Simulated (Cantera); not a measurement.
## Counterflow diffusion flame

A counterflow diffusion flame at 1.10 bar, nozzles 20 mm apart: fuel side 100 % C2H4 at 500 K, oxidiser side 20.0 % O2, 80.0 % N2 at 398 K, fuel mass flux 0.87 times the oxidiser's; mixture-averaged transport, no radiation.

Computed with Cantera and GRI-Mech 3.0 (53 species, 325 reactions). GRI-Mech 3.0 was tuned for natural gas; its chemistry of ethylene as a main component is partial and can be far from experiment. GRI-Mech 3.0 has no aromatics or soot, which form on the fuel side of real flames. The maximum strain rate includes the flame's own expansion and is several times the mean.

```
oxidiser flux (kg/m²/s)  max strain (1/s)  mean strain (1/s)  T max (K)  peak x OH  peak x H  peak x NO  peak x CO  peak x C2H2
-----------------------  ----------------  -----------------  ---------  ---------  --------  ---------  ---------  -----------
0.28                                  193               31.0       2160    0.00747   0.00442   0.000370     0.0866       0.0830
0.42                                  278               46.5       2139    0.00744   0.00477   0.000350     0.0852       0.0817
0.66                                  420               73.1       2118    0.00743   0.00519   0.000327     0.0842       0.0806
1                                     615                111       2098    0.00737   0.00559   0.000300     0.0835       0.0796
1.6                                   945                177       2069    0.00717   0.00600   0.000261     0.0829       0.0777
2.4                                  1370                266       2040    0.00688   0.00629   0.000221     0.0828       0.0754
3.7                                  2020                410       2003    0.00646   0.00651   0.000173     0.0839       0.0720
5.8                                  3020                643       1954    0.00579   0.00653   0.000120     0.0870       0.0667
```
x: mole fraction; the columns are a selection and need not sum to one.
